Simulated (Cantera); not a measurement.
Input: 1 mol acetone, 0.95 mol O2, 97 mol H2, equilibrated at 2798.15 K and 18.0 bar.

These are equilibrium values from Cantera (NASA tables, ideal gas, pure condensed phases), not measurements of a reactor. Candidate condensed phases: C, C6H6, C7H8, C8H18, H2O; 110 gas species. The feed counts by its element totals alone. Equilibrium is a limit: real reactors are often held back by kinetics, nucleation or transport.

Base state: H2 0.953, CO 0.0279, H 0.0187, C2H2 (acetylene) 0.000386, CH4 0.000177, CH3 5.82e-5, H2O 5.47e-5 (mole fractions); condensed: gas only.

Q: What changes in the equilibrium state with this change: temperature from 2798.15 K to 2450 K?

A: 
| species | before | after |
|---|---|---|
| H2 | 0.953 | 0.966 |
| CO | 0.0279 | 0.0281 |
| H | 0.0187 | 0.00466 |
| CH4 | 0.000177 | 0.000479 |
| C2H2 (acetylene) | 0.000386 | 0.000258 |
| H2O | 5.47e-5 | 7.69e-5 |
